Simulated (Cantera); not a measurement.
Feed: 1 mol SrF2, 28 mol H2, 0.19 mol N2, held at 1248 K and 1.10e-6 bar.

Cantera equilibrium calculation (NASA polynomials, part measured and part estimated; ideal gas, pure solids and liquids). Candidate condensed phases: Sr, SrF2; 24 gas species. Equilibrium is a limit: real reactors are often held back by kinetics, nucleation or transport.

Q: What is the equilibrium state?

A: 
| Property | Result |
|---|---|
| x(H2) | 0.986 |
| x(N2) | 0.00670 |
| x(HF) | 0.00283 |
| x(SrF2) | 0.00189 |
| x(SrF) | 0.00182 |
| x(Sr) | 0.000506 |
| x(H) | 0.000442 |
| n(SrF2(s)) | 0.880 mol |
| gas amount | 28.36 mol |
| log10 activity of Sr(l) (absent) | -7.75 |
